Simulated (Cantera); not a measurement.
A Cantera script and what it prints.

```python
import numpy as np
import cantera as ct

gas_names = """
    CL C2H4 CHCL3 H2 CH3 CCL4 CH3CL C6H6 HCL
""".split()
cond_names = """
    C(gr)
""".split()


# ... load() reads the species with a 1 bar reference pressure and builds the phases ...
species = {s.name: s for s in load("nasa_gas.yaml", gas_names) + load("nasa_condensed.yaml", cond_names)}
# Each term lists the table entries of one substance; the one whose range holds T is used.
reactions = {
    '12 Cl(g) + C2H4(g) + 2 C = 4 CHCl3(g)':
        [(-12, ['CL']), (-1, ['C2H4']), (-2, ['C(gr)']), (4, ['CHCL3'])],
    'C2H4(g) + H2(g) = 2 CH3(g)':
        [(-1, ['C2H4']), (-1, ['H2']), (2, ['CH3'])],
    'CCl4(g) + 5 CH3Cl(g) = C6H6(g) + 9 HCl(g)':
        [(-1, ['CCL4']), (-5, ['CH3CL']), (1, ['C6H6']), (9, ['HCL'])],
}


def pick(names, T):
    return next(species[n] for n in names if species[n].thermo.min_temp <= T <= species[n].thermo.max_temp)


results = []
for label, terms in reactions.items():
    print(label)
    print("     T/K   dH/kJ  dS/(J/K)   dG/kJ   log10 K")
    for T in [300, 1273, 1473, 1673, 1873, 2073]:
        used = [(nu, pick(names, T)) for nu, names in terms]
        dH = sum(nu * s.thermo.h(T) for nu, s in used) / 1e6
        dS = sum(nu * s.thermo.s(T) for nu, s in used) / 1e3
        dG = dH - T * dS / 1e3
        logK = -dG * 1e6 / (ct.gas_constant * T * np.log(10))
        results.append((label, T, dH, dS, dG, logK, [s.name for _, s in used]))
        print(f"{T:8g} {dH:8.1f} {dS:8.1f} {dG:8.1f} {logK:8.2f}")
```

Output:

```
12 Cl(g) + C2H4(g) + 2 C = 4 CHCl3(g)
     T/K   dH/kJ  dS/(J/K)   dG/kJ   log10 K
     300  -1919.9  -1030.8  -1610.6   280.43
    1273  -1950.5  -1083.4   -571.3    23.44
    1473  -1953.7  -1085.8   -354.4    12.57
    1673  -1956.4  -1087.5   -137.1     4.28
    1873  -1958.7  -1088.8     80.6    -2.25
    2073  -1960.7  -1089.8    298.4    -7.52
C2H4(g) + H2(g) = 2 CH3(g)
     T/K   dH/kJ  dS/(J/K)   dG/kJ   log10 K
     300    241.3     38.0    229.9   -40.03
    1273    237.4     34.2    193.9    -7.96
    1473    236.2     33.3    187.2    -6.64
    1673    235.0     32.5    180.6    -5.64
    1873    233.8     31.9    174.1    -4.86
    2073    232.6     31.3    167.8    -4.23
CCl4(g) + 5 CH3Cl(g) = C6H6(g) + 9 HCl(g)
     T/K   dH/kJ  dS/(J/K)   dG/kJ   log10 K
     300   -242.2    470.1   -383.2    66.72
    1273   -230.7    498.7   -865.5    35.51
    1473   -232.7    497.2   -965.1    34.22
    1673   -235.2    495.7  -1064.4    33.23
    1873   -238.1    494.0  -1163.4    32.44
    2073   -241.3    492.4  -1262.0    31.80
```

Cantera with NASA thermochemical tables; ideal gases at 1 bar, condensed phases pure. Condensed species are held in their standard states even where they would react or evaporate.
